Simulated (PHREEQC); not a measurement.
Solution (20 °C): 0.061 mol/kgw KOH and 0.019 mol/kgw Na2SiO3. Closed to the air; pH follows from the charge balance.

Model: ion-association model, phreeqc.dat, run in PHREEQC.

Q: Give the saturation index SI = log(IAP/K) of Chalcedony (SiO2), SiO2(a) (SiO2), before anything precipitates. Which could form?

A: Chalcedony -1.47; SiO2(a) -2.32. All of them are undersaturated. (pH 12.90.)

A positive SI says that a solid can form, not how fast.
